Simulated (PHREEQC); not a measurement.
PHREEQC input (ion-association model, phreeqc.dat):

```
SOLUTION 1
  temp 25
  units mmol/kgw
  pH 7 charge
  Cl 11.2
  Mg 5.6
END
```

Output (species under 1e-10 mol/kgw left out):

```
Initial solution 1.

-----------------------------Solution composition------------------------------

	Elements           Molality       Moles

	Cl                1.120e-02   1.120e-02
	Mg                5.600e-03   5.600e-03

----------------------------Description of solution----------------------------

                                       pH  =   6.819      Charge balance
                                       pe  =   4.000
    Specific Conductance (µS/cm,  25°C)  = 1278
                        Density (g/cm³)  =   0.99749
                               Volume (L)  =   1.00305
                        Activity of water  =   1.000
                 Ionic strength (mol/kgw)  =   1.680e-02
                       Mass of water (kg)  =   1.000e+00
                 Total alkalinity (eq/kg)  =   2.461e-16
                       Temperature (°C)  =  25.00
                  Electrical balance (eq)  =  -1.098e-11
 Percent error, 100*(Cat-|An|)/(Cat+|An|)  =  -0.00
                               Iterations  =   3
                                  Total H  = 1.110124e+02
                                  Total O  = 5.550622e+01

----------------------------Distribution of species----------------------------

                                               Log       Log       Log    mole V
   Species          Molality    Activity  Molality  Activity     Gamma  cm³/mol

   H+              1.692e-07   1.516e-07    -6.772    -6.819    -0.048      0.00
   OH-             7.622e-08   6.676e-08    -7.118    -7.175    -0.058     -4.00
   H2O             5.551e+01   9.997e-01     1.744    -0.000     0.000     18.07
Cl            1.120e-02
   Cl-             1.120e-02   9.823e-03    -1.951    -2.008    -0.057     18.17
Mg            5.600e-03
   Mg+2            5.600e-03   3.446e-03    -2.252    -2.463    -0.211    -21.53
   MgOH+           9.297e-08   8.252e-08    -7.032    -7.083    -0.052     (0)

------------------------------Saturation indices-------------------------------

  Phase               SI** log IAP   log K(298 K,   1 atm)

  H2(g)           -21.69    -24.79   -3.10  H2
  H2O(g)           -1.50     -0.00    1.50  H2O
  O2(g)           -39.91    -42.80   -2.89  O2

**For a gas, SI = log10(fugacity). Fugacity = pressure * phi / 1 atm.
  For ideal gases, phi = 1.
```

No solid was allowed to form. Complexes and solids missing from the database can't appear. Rows of some solids may be left out of the saturation table. The pe isn't typed and stays at its default of 4, so the indices of metals, sulfur and redox gases mean little.
